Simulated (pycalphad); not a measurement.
Source of the numbers: pycalphad with the COST 507 light-alloy database (1999); pressure 1 atm. These are 1990s assessments: newer ones move some temperatures and phases. The system is extrapolated from its subsystems; higher-order compounds may be missing. Amounts are mole fractions of atoms.

Problem. Give the equilibrium state of Mg-0.35Cu-0.57Si-1.36Al (at.%) at 775 K.

Solution. 
```
T = 775.00 K, P = 101325 Pa, N = 1 mol of atoms
G = -32979 J/mol, H = 12698 J/mol, S = 58.94 J/(mol K)  (SER reference)
chemical potentials (J/mol): Mg -32357, Cu -68273, Si -77833, Al -49825
phase             fraction      x(Mg)      x(Cu)      x(Si)      x(Al)
HCP_A3              0.9744     0.9883   0.000147   2.21e-06     0.0116
MG2SI               0.0171     0.6667       none     0.3333       none
LAVES_C15           0.0085     0.3358     0.3936   0.000293     0.2703
```

Problem. Give the equilibrium state of Mg-0.35Cu-0.57Si-1.36Al (at.%) at 575 K.

Solution. hcp, fraction 0.972, with <0.01 Cu, <0.01 Si, 1.0 Al at.%; MG2SI, fraction 0.017, with no Cu, 33.3 Si, no Al at.%; LAVES_C36, fraction 0.011, with 31.7 Cu, no Si, 34.9 Al at.%.

Database names, with the compositions (at.%) that they take in these runs: MG2SI: Mg 67 Si 33; LAVES_C15: Cu 38 Mg 33 Al 27-29; LAVES_C36: Al 33-36 Cu 31-34 Mg 33. HCP_A3 is hcp. An entry "none" or "no" means that the model of the phase leaves that element out.
